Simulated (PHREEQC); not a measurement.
A solution holds 0.0015 mol SrCl2, 0.052 mol Na2SO4 and 5.9e-05 mol H4SiO4 per kg of water, at 25 °C. Closed to the air; pH follows from the charge balance.

Computed with PHREEQC (ion-association model, wateq4f.dat).

Problem. The ionic strength comes out as 0.143 mol/kgw. What activity coefficients do Cl-, SO4-2, NaSO4-, Sr+2, Na+ get?

Solution. Cl- 0.74, SO4-2 0.33, NaSO4- 0.77, Sr+2 0.35, Na+ 0.76.

Precipitation was switched off in this run. Saturation is exceeded, for instance for Celestite; the values hold only as long as no solid forms.
